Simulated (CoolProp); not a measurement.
A simple Rankine cycle with R1234yf: condensing at 308.15 K, boiler at 2.52 MPa, turbine inlet 358.1 K, turbine efficiency 0.8, pump efficiency 0.6, no recuperator. Each further row changes one setting.

Computed with CoolProp (reference Helmholtz-energy equation of state, Lemmon 2022).

```tsv
case	thermal efficiency (%)	net work (kJ/kg)	heat in (kJ/kg)	turbine exit temperature (K)	volume ratio over the turbine
as stated	7.4	11.8	159	317.2	3.43
turbine inlet 378.1 K	7.7	14.5	(withheld)	342.7	3.13
condensing temperature 300.15 K	(withheld)	14.8	170	310.9	4.32
boiler pressure 1.76 MPa	5.5	9.65	(withheld)	(withheld)	2.09
turbine efficiency 0.7	(withheld)	(withheld)	159	318.8	3.47
```

### Question
Some entries are withheld; supply them.

### Answer

- turbine inlet 378.1 K, heat in (kJ/kg): 189
- condensing temperature 300.15 K, thermal efficiency (%): 8.7
- boiler pressure 1.76 MPa, heat in (kJ/kg): 177
- boiler pressure 1.76 MPa, turbine exit temperature (K): 336.1
- turbine efficiency 0.7, thermal efficiency (%): 6.3
- turbine efficiency 0.7, net work (kJ/kg): 10.0
